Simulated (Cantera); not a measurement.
What does this Cantera script print?

```python
import numpy as np
import cantera as ct

gas = ct.Solution("gri30.yaml")
gas.TPX = 573, 100000, {'C2H4': 0.75, 'O2': 1.76, 'N2': 6.64}
inlet = ct.Reservoir(gas, clone=True)
gas.equilibrate("HP")  # start burning
reactor = ct.IdealGasConstPressureReactor(gas, energy="on", clone=False)
exhaust = ct.Reservoir(gas, clone=True)
tau = [0.12, 0.051, 0.021, 0.0086, 0.0035, 0.0014, 0.00059, 0.00024, 9.9e-05, 4.1e-05, 1.7e-05, 6.8e-06][0]
for a, b in ((inlet, reactor), (reactor, exhaust)):
    ct.MassFlowController(a, b, mdot=lambda t: reactor.mass / tau)
net = ct.ReactorNet([reactor])
show = ['C2H4', 'O2', 'N2O', 'O', 'CH2CO']

rows = []
print(f"{'tau/s':>10s}{'T/K':>9s}" + "".join(f"{s:>11s}" for s in show))
for tau in [0.12, 0.051, 0.021, 0.0086, 0.0035, 0.0014, 0.00059, 0.00024, 9.9e-05, 4.1e-05, 1.7e-05, 6.8e-06]:
    net.initial_time = 0.0
    net.advance(30 * tau)
    before = gas.X
    net.advance(40 * tau)
    drift = np.max(np.abs(gas.X - before) / (gas.X + 1e-9))
    rows.append([gas.T, *gas[show].X, drift])
    print(f"{tau:10.3e}{gas.T:9.1f}" + "".join(f"{x:11.3e}" for x in gas[show].X))
```

Output:

```
     tau/s      T/K       C2H4         O2        N2O          O      CH2CO
 1.200e-01   2469.8  5.393e-07  1.029e-03  7.135e-08  4.492e-04  1.077e-07
 5.100e-02   2462.1  1.184e-06  1.223e-03  7.380e-08  5.309e-04  2.356e-07
 2.100e-02   2446.9  2.557e-06  1.618e-03  7.656e-08  7.013e-04  5.097e-07
 8.600e-03   2421.1  5.302e-06  2.322e-03  7.744e-08  1.018e-03  1.082e-06
 3.500e-03   2382.5  1.080e-05  3.427e-03  7.457e-08  1.541e-03  2.337e-06
 1.400e-03   2331.8  2.255e-05  4.952e-03  6.913e-08  2.284e-03  5.308e-06
 5.900e-04   2278.7  4.702e-05  6.692e-03  6.478e-08  3.070e-03  1.188e-05
 2.400e-04   2224.1  1.079e-04  8.945e-03  6.282e-08  3.759e-03  2.849e-05
 9.900e-05   2168.0  2.687e-04  1.249e-02  6.289e-08  4.071e-03  7.175e-05
 4.100e-05   2081.1  8.079e-04  2.062e-02  5.991e-08  3.702e-03  2.100e-04
 1.700e-05    573.0  8.197e-02  1.923e-01  1.391e-22  1.931e-24  3.330e-17
 6.800e-06    573.0  8.197e-02  1.923e-01  5.333e-26  7.242e-28  1.277e-20
```

Detailed kinetics in Cantera: GRI-Mech 3.0 (53 species, 325 reactions). GRI-Mech 3.0 was tuned for natural gas; its chemistry of ethylene as a main component is partial and can be far from experiment.
